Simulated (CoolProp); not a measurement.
A single-stage vapour-compression cycle with the fluid: evaporating at 217.15 K (dew point), condensing at 241.15 K (bubble point), superheat 2 K, subcooling 2 K, compressor efficiency 0.6, no pressure losses. The same conditions are run with several fluids, on thermodynamics alone (safety and materials aside).

Model: reference Helmholtz-energy equation of state of each fluid (chlorine: Thol 2021; R22: Kamei 1995; CH3F (R41): Lemmon 2006; dimethyl ether: Wu 2011; R1234yf: Lemmon 2022; R407C: Lemmon 2003), in CoolProp. Blends and air are pseudo-pure fits.

```
fluid           cooling COP  pressure ratio  discharge temperature (K)  refrigerating effect (kJ/kg)  volumetric capacity (kJ/m³)
--------------  -----------  --------------  -------------------------  ----------------------------  ---------------------------
chlorine               4.85            3.22                      341.2                           279                          377
R22                    4.99            3.21                      294.0                           220                          500
CH3F (R41)             4.82            2.54                      298.8                           409                         2510
dimethyl ether         5.04            3.54                      288.5                           454                          240
R1234yf                5.03            3.40                      264.0                           170                          288
R407C                  3.74            4.85                      300.6                           226                          386
```
